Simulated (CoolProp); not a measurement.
A simple Rankine cycle with acetone: condensing at 321.15 K, boiler at 3.94 MPa, turbine inlet 501.2 K, turbine efficiency 0.85, pump efficiency 0.6, no recuperator. Each further row changes one setting.

Computed with CoolProp (reference Helmholtz-energy equation of state, Lemmon 2006). It is a short technical equation, of lower accuracy than the large ones.

```json
[
 {"case": "as stated", "thermal efficiency (%)": "21.4", "net work (kJ/kg)": "141", "heat in (kJ/kg)": "657", "turbine exit temperature (K)": "325.3", "volume ratio over the turbine": "63.8"},
 {"case": "turbine inlet 521.2 K", "thermal efficiency (%)": "22.4", "net work (kJ/kg)": "163", "heat in (kJ/kg)": "732", "turbine exit temperature (K)": "359.2", "volume ratio over the turbine": "55.2"},
 {"case": "condensing temperature 313.15 K", "thermal efficiency (%)": "22.4", "net work (kJ/kg)": "151", "heat in (kJ/kg)": "675", "turbine exit temperature (K)": "316.3", "volume ratio over the turbine": "84.1"},
 {"case": "boiler pressure 2.76 MPa", "thermal efficiency (%)": "21.2", "net work (kJ/kg)": "154", "heat in (kJ/kg)": "726", "turbine exit temperature (K)": "361.6", "volume ratio over the turbine": "35.9"},
 {"case": "turbine efficiency 0.75", "thermal efficiency (%)": "18.7", "net work (kJ/kg)": "123", "heat in (kJ/kg)": "657", "turbine exit temperature (K)": "336.8", "volume ratio over the turbine": "66.5"}
]
```
